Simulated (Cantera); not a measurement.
What does this Cantera script print?

```python
import numpy as np
import cantera as ct

gas = ct.Solution("gri30.yaml")
gas.TPX = 1550, 470000, {'C2H4': 1, 'O2': 1.36, 'N2': 5.13}
reactor = ct.IdealGasConstPressureReactor(gas, energy="on", clone=False)
net = ct.ReactorNet([reactor])
net.rtol, net.atol = 1e-08, 1e-16
show = ['C2H4', 'O2', 'C2H6', 'CH2', 'OH', 'HO2', 'CH2CO']
times = np.geomspace(9e-06, 0.3, 10)

steps = ct.SolutionArray(gas, extra=["t"])
rows = []
print(f"{'t/s':>10s}{'T/K':>9s}{'P/Pa':>11s}" + "".join(f"{s:>11s}" for s in show))
for t in times:
    while net.time < t:
        t_next = net.step()
        steps.append(gas.state, t=t_next)
    rows.append([np.interp(t, steps.t, y) for y in (steps.T, steps.P, *steps(*show).X.T)])
    print(f"{t:10.3e}{rows[-1][0]:9.1f}{rows[-1][1]:11.4g}" + "".join(f"{x:11.3e}" for x in rows[-1][2:]))
rate = np.gradient(steps.T, steps.t)
print("integrator steps:", len(steps.t))
if steps.T.max() > steps.T[0] + 200:
    print(f"time of steepest temperature rise: {steps.t[rate.argmax()]:.4e} s")
gas.TPX = 1550, 470000, {'C2H4': 1, 'O2': 1.36, 'N2': 5.13}
gas.equilibrate("HP")
print(f"equilibrium (HP): T = {gas.T:.1f} K  " + "  ".join(f"{s} {gas[s].X[0]:.3e}" for s in show))
```

It prints:

```
       t/s      T/K       P/Pa       C2H4         O2       C2H6        CH2         OH        HO2      CH2CO
 9.000e-06   2797.8    4.7e+05  3.792e-05  7.374e-04  2.728e-07  2.414e-04  2.153e-03  4.115e-07  1.048e-04
 2.863e-05   2800.7    4.7e+05  1.352e-06  8.672e-06  1.087e-08  3.302e-05  1.220e-03  1.446e-08  6.916e-06
 9.106e-05   2775.2    4.7e+05  8.535e-12  1.287e-05  9.326e-17  2.725e-09  1.436e-03  2.105e-08  2.805e-10
 2.896e-04   2770.7    4.7e+05  8.166e-16  1.516e-05  2.728e-20  7.195e-11  1.548e-03  2.477e-08  1.913e-12
 9.213e-04   2772.3    4.7e+05  7.393e-16  1.543e-05  2.318e-20  6.602e-11  1.563e-03  2.520e-08  1.748e-12
 2.931e-03   2772.5    4.7e+05  7.294e-16  1.548e-05  2.268e-20  6.528e-11  1.565e-03  2.527e-08  1.727e-12
 9.322e-03   2772.5    4.7e+05  7.294e-16  1.548e-05  2.268e-20  6.528e-11  1.565e-03  2.527e-08  1.727e-12
 2.965e-02   2772.5    4.7e+05  7.294e-16  1.548e-05  2.268e-20  6.528e-11  1.565e-03  2.527e-08  1.727e-12
 9.431e-02   2772.5    4.7e+05  7.294e-16  1.548e-05  2.268e-20  6.528e-11  1.565e-03  2.527e-08  1.727e-12
 3.000e-01   2772.5    4.7e+05  7.294e-16  1.548e-05  2.268e-20  6.528e-11  1.565e-03  2.527e-08  1.727e-12
integrator steps: 1597
time of steepest temperature rise: 5.8622e-06 s
equilibrium (HP): T = 2772.5 K  C2H4 7.916e-16  O2 1.548e-05  C2H6 2.714e-20  CH2 7.042e-11  OH 1.565e-03  HO2 2.527e-08  CH2CO 1.875e-12
```

Computed with Cantera and GRI-Mech 3.0 (53 species, 325 reactions). GRI-Mech 3.0 was tuned for natural gas; its chemistry of ethylene as a main component is partial and can be far from experiment.
